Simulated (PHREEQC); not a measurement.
Acid mine or pickling water: an equilibrium model

A made-up water analysis in mmol/kgw, 25 °C, pH 1.91, pe 9: Na 1.01; K 0.216; Ca 4.27; Mg 6.67; Cl 8.97; S(6) 19.3; Cu(2) 0.559; N(5) 0.0602.

Cl is adjusted to close the charge balance.
Valence states are taken as typed.

All values are PHREEQC results (ion-association model, wateq4f.dat), not measurements.

Task: Give the saturation index SI = log(IAP/K) of Chalcanthite (CuSO4:5H2O), Gypsum (CaSO4:2H2O), Epsomite (MgSO4:7H2O), before anything precipitates. Which could form?

Result: Chalcanthite -3.45; Gypsum -0.63; Epsomite -2.89. All of them are undersaturated. (pH 1.91.)

A positive SI says that a solid can form, not how fast.
